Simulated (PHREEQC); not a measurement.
Solution (4.5 °C): 30 mmol/kgw SrCl2, 49 mmol/kgw Na2SO4 and 0.072 mmol/kgw MgSO4. Closed to the air; pH follows from the charge balance.

Model: ion-association model, phreeqc.dat, run in PHREEQC.

This is a speciation only: nothing precipitates in the calculation.

Estimate the ionic strength, density, specific conductance.

ionic strength 0.187 mol/kgw; density 1.010 g/cm³; specific conductance 7210 µS/cm.

In which forms is S present?

SO4-2 70 %, SrSO4 21 %, NaSO4- 8.9 % of the S.

Examples of supersaturated solids here: Celestite. Others may be too. Species that the database lacks are ignored. Away from 25 °C the constants follow the database's enthalpies or fits; those with neither stay at their 25 °C values.
